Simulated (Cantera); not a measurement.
What does this Cantera script print?

```python
import numpy as np
import cantera as ct

gas_names = """
    H2 H2O
""".split()
cond_names = """
    MgO2H2(s) Mg(cr) Mg(L)
""".split()


# ... load() reads the species with a 1 bar reference pressure and builds the phases ...
species = {s.name: s for s in load("nasa_gas.yaml", gas_names) + load("nasa_condensed.yaml", cond_names)}
# Each term lists the table entries of one substance; the one whose range holds T is used.
reactions = {
    'H2(g) + Mg(OH)2 = 2 H2O(g) + Mg':
        [(-1, ['H2']), (-1, ['MgO2H2(s)']), (2, ['H2O']), (1, ['Mg(cr)', 'Mg(L)'])],
}


def pick(names, T):
    return next(species[n] for n in names if species[n].thermo.min_temp <= T <= species[n].thermo.max_temp)


results = []
for label, terms in reactions.items():
    print(label)
    print("     T/K   dH/kJ  dS/(J/K)   dG/kJ   log10 K")
    for T in [300, 648, 698, 748, 798, 848, 898, 948]:
        used = [(nu, pick(names, T)) for nu, names in terms]
        dH = sum(nu * s.thermo.h(T) for nu, s in used) / 1e6
        dS = sum(nu * s.thermo.s(T) for nu, s in used) / 1e3
        dG = dH - T * dS / 1e3
        logK = -dG * 1e6 / (ct.gas_constant * T * np.log(10))
        results.append((label, T, dH, dS, dG, logK, [s.name for _, s in used]))
        print(f"{T:8g} {dH:8.1f} {dS:8.1f} {dG:8.1f} {logK:8.2f}")
```

It prints:

```
H2(g) + Mg(OH)2 = 2 H2O(g) + Mg
     T/K   dH/kJ  dS/(J/K)   dG/kJ   log10 K
     300    441.0    216.2    376.2   -65.49
     648    431.2    195.3    304.6   -24.55
     698    429.5    192.9    294.9   -22.07
     748    427.9    190.6    285.3   -19.92
     798    426.3    188.5    275.8   -18.06
     848    424.7    186.6    266.5   -16.41
     898    423.1    184.8    257.2   -14.96
     948    430.1    192.3    247.7   -13.65
```

Source: NASA polynomial tables (part measured, part estimated), evaluated in Cantera. Condensed species are held in their standard states even where they would react or evaporate.
